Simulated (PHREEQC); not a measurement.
Part of a PHREEQC output (ion-association model, phreeqc.dat) (species under 1e-09 mol/kgw left out):

```
Initial solution 1.

-----------------------------Solution composition------------------------------

	Elements           Molality       Moles

	Br                1.100e-02   1.100e-02
	Cl                1.530e-03   1.530e-03
	Fe(3)             5.100e-04   5.100e-04
	Li                2.500e-03   2.500e-03
	N(5)              2.500e-03   2.500e-03
	Zn                5.500e-03   5.500e-03

----------------------------Description of solution----------------------------

                                       pH  =   3.297      Charge balance
                                       pe  =   4.000
    Specific Conductance (µS/cm,  20°C)  = 1575
                        Density (g/cm³)  =   0.99947
                               Volume (L)  =   1.00203
                        Activity of water  =   1.000
                 Ionic strength (mol/kgw)  =   2.105e-02
                       Mass of water (kg)  =   1.000e+00
                 Total alkalinity (eq/kg)  =  -1.020e-03
                       Temperature (°C)  =  20.00
                  Electrical balance (eq)  =   1.059e-17
 Percent error, 100*(Cat-|An|)/(Cat+|An|)  =   0.00
                               Iterations  =  10
                                  Total H  = 1.110136e+02
                                  Total O  = 5.551428e+01

----------------------------Distribution of species----------------------------

                                               Log       Log       Log    mole V
   Species          Molality    Activity  Molality  Activity     Gamma  cm³/mol

   H+              5.674e-04   5.041e-04    -3.246    -3.297    -0.051      0.00
   H2O             5.551e+01   9.996e-01     1.744    -0.000     0.000     18.05
Br            1.100e-02
   Br-             1.099e-02   9.480e-03    -1.959    -2.023    -0.064     24.41
   ZnBr+           9.107e-06   7.916e-06    -5.041    -5.101    -0.061     (0)
   ZnBr2           2.973e-08   2.988e-08    -7.527    -7.525     0.002     (0)
Cl            1.530e-03
   Cl-             1.518e-03   1.316e-03    -2.819    -2.881    -0.062     18.01
   ZnCl+           1.035e-05   8.984e-06    -4.985    -5.047    -0.062    -19.17
   FeCl+2          1.124e-06   6.510e-07    -5.949    -6.186    -0.237     (0)
   ZnCl2           1.207e-08   1.213e-08    -7.918    -7.916     0.002    112.53
   FeCl2+          5.153e-09   4.495e-09    -8.288    -8.347    -0.059     (0)
Fe(3)         5.100e-04
   FeOH+2          3.154e-04   1.827e-04    -3.501    -3.738    -0.237     (0)
   Fe(OH)2+        1.131e-04   9.890e-05    -3.946    -4.005    -0.058     (0)
   Fe+3            5.583e-05   1.925e-05    -4.253    -4.716    -0.462     (0)
   Fe2(OH)2+4      1.044e-05   1.108e-06    -4.981    -5.955    -0.974     (0)
   Fe3(OH)4+5      1.218e-06   3.661e-08    -5.914    -7.436    -1.522     (0)
   FeCl+2          1.124e-06   6.510e-07    -5.949    -6.186    -0.237     (0)
   Fe(OH)3         2.014e-08   2.024e-08    -7.696    -7.694     0.002     (0)
   FeCl2+          5.153e-09   4.495e-09    -8.288    -8.347    -0.059     (0)
Li            2.500e-03
   Li+             2.500e-03   2.192e-03    -2.602    -2.659    -0.057     -1.16
N(5)          2.500e-03
   NO3-            2.500e-03   2.156e-03    -2.602    -2.666    -0.064     29.08
Zn            5.500e-03
   Zn+2            5.480e-03   3.175e-03    -2.261    -2.498    -0.237    -24.70
   ZnCl+           1.035e-05   8.984e-06    -4.985    -5.047    -0.062    -19.17
   ZnBr+           9.107e-06   7.916e-06    -5.041    -5.101    -0.061     (0)
   ZnBr2           2.973e-08   2.988e-08    -7.527    -7.525     0.002     (0)
   ZnCl2           1.207e-08   1.213e-08    -7.918    -7.916     0.002    112.53
   ZnOH+           5.399e-09   4.693e-09    -8.268    -8.329    -0.061     (0)

------------------------------Saturation indices-------------------------------

  Phase               SI** log IAP   log K(293 K,   1 atm)

  Fe(OH)3(a)        0.29      5.18    4.89  Fe(OH)3
  Goethite          6.00      5.18   -0.82  FeOOH
  H2(g)           -14.63    -17.72   -3.09  H2
  H2O(g)           -1.63     -0.00    1.63  H2O
  Hematite         13.98     10.35   -3.62  Fe2O3
  O2(g)           -55.72    -58.58   -2.85  O2
  Zn(OH)2(e)       -7.40      4.10   11.50  Zn(OH)2

**For a gas, SI = log10(fugacity). Fugacity = pressure * phi / 1 atm.
  For ideal gases, phi = 1.
```

### Question
What share of the Fe does its main species hold, and what mean charge does dissolved Fe carry?

### Answer
FeOH+2 holds 62 % of the Fe; over all its species the charge per Fe is 1.89.

Precipitation was switched off in this run. Examples of supersaturated solids here: Fe(OH)3(a), Hematite (slow to form). Others may be too. Species that the database lacks are ignored. Rows of some solids may be left out of the saturation table. The pe isn't typed and stays at its default of 4, so the indices of metals, sulfur and redox gases mean little. The printed conductance leaves out ions that have no diffusion coefficient in the database.
